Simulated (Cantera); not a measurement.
# Reactions in the system F-O-Sr

Standard-state values (1 bar) from the NASA 1993 polynomials, evaluated with Cantera. Values are per mole of reaction as written; species without (g) are pure solids or liquids, kept so even where they would boil at 1 bar.

3 Sr + O₃(g) → 3 SrO

| T (K) | ΔH° (kJ) | ΔS° (J/K) | ΔG° (kJ) | log10 K | condensed phases |
|---|---|---|---|---|---|
| 300 | -1917.9 | -237.3 | -1846.7 | 321.53 | Sr(s), SrO(s) |
| 600 | -1912.6 | -225.0 | -1777.5 | 154.75 | Sr(s), SrO(s) |
| 675 | -1911.2 | -223.0 | -1760.8 | 136.25 | Sr(s), SrO(s) |
| 750 | -1910.0 | -221.1 | -1744.1 | 121.47 | Sr(s), SrO(s) |
| 825 | -1911.2 | -222.6 | -1727.6 | 109.38 | Sr(s), SrO(s) |
| 900 | -1909.7 | -220.9 | -1710.9 | 99.30 | Sr(s), SrO(s) |
| 975 | -1908.2 | -219.2 | -1694.4 | 90.78 | Sr(s), SrO(s) |
| 1050 | -1930.8 | -240.9 | -1677.8 | 83.47 | Sr(l), SrO(s) |
| 1125 | -1930.5 | -240.6 | -1659.8 | 77.06 | Sr(l), SrO(s) |
| 1200 | -1930.1 | -240.3 | -1641.8 | 71.46 | Sr(l), SrO(s) |

SrO + F₂(g) → SrF₂ + O(g)

```
T (K)  ΔH° (kJ)  ΔS° (J/K)  ΔG° (kJ)  log10 K
-----  --------  ---------  --------  -------
300      -376.1      -14.8    -371.7    64.72
600      -372.0       -5.1    -368.9    32.12
675      -371.1       -3.7    -368.6    28.52
750      -370.2       -2.5    -368.4    25.66
825      -369.4       -1.5    -368.2    23.31
900      -368.7       -0.6    -368.2    21.37
975      -367.9        0.3    -368.1    19.72
1050     -367.0        1.2    -368.2    18.32
1125     -365.8        2.2    -368.3    17.10
1200     -364.1        3.7    -368.5    16.04
```
